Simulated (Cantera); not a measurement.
An isothermal, constant-pressure homogeneous reactor starts with CH4 : H2 : CO2 : N2 = 0.025 : 1 : 0.0027 : 0.0099 (molar parts), at 2650 K and 2670 Pa.

Model: GRI-Mech 3.0 (53 species, 325 reactions), integrated in Cantera. GRI-Mech 3.0 stops at C3 and has no aromatics, soot or wall deposition, so with more carbon than oxygen in the feed, carbon stays in small species such as C2H2 where larger ones or solid carbon would form. Radical loss at walls, strong at low pressure, is not modelled.

x: mole fraction; the columns are a selection and need not sum to one.

```json
[
 {"t (s)": "5.00e-6", "x CH4": "0.0238", "x H2": "0.963", "x CO2": "0.00260", "x O": "9.08e-10", "x CH2O": "1.45e-10", "x CH3": "0.000296"},
 {"t (s)": "3.34e-5", "x CH4": "0.0225", "x H2": "0.961", "x CO2": "0.00258", "x O": "?", "x CH2O": "?", "x CH3": "?"},
 {"t (s)": "0.000224", "x CH4": "?", "x H2": "0.945", "x CO2": "?", "x O": "?", "x CH2O": "?", "x CH3": "?"},
 {"t (s)": "0.00150", "x CH4": "0.00170", "x H2": "0.925", "x CO2": "2.16e-6", "x O": "8.69e-7", "x CH2O": "1.16e-7", "x CH3": "0.00154"},
 {"t (s)": "0.0100", "x CH4": "0.000120", "x H2": "0.898", "x CO2": "4.90e-7", "x O": "7.65e-7", "x CH2O": "6.94e-9", "x CH3": "0.000180"},
 {"t (s)": "0.0669", "x CH4": "3.69e-6", "x H2": "0.813", "x CO2": "8.69e-12", "x O": "6.32e-11", "x CH2O": "8.36e-11", "x CH3": "1.29e-5"},
 {"t (s)": "0.447", "x CH4": "1.26e-6", "x H2": "0.732", "x CO2": "3.82e-12", "x O": "7.29e-11", "x CH2O": "3.49e-11", "x CH3": "7.30e-6"},
 {"t (s)": "2.99", "x CH4": "1.25e-6", "x H2": "0.731", "x CO2": "2.63e-12", "x O": "5.06e-11", "x CH2O": "3.47e-11", "x CH3": "7.29e-6"},
 {"t (s)": "20.0", "x CH4": "1.19e-6", "x H2": "0.731", "x CO2": "2.14e-12", "x O": "4.14e-11", "x CH2O": "3.47e-11", "x CH3": "6.94e-6"}
]
```

**Question.** Some entries are withheld; supply them.

**Answer.** 
- 3.34e-5, x O: 2.23e-9
- 3.34e-5, x CH2O: 2.97e-8
- 3.34e-5, x CH3: 0.00148
- 0.000224, x CH4: 0.0161
- 0.000224, x CO2: 0.00182
- 0.000224, x O: 8.40e-8
- 0.000224, x CH2O: 3.32e-7
- 0.000224, x CH3: 0.00591
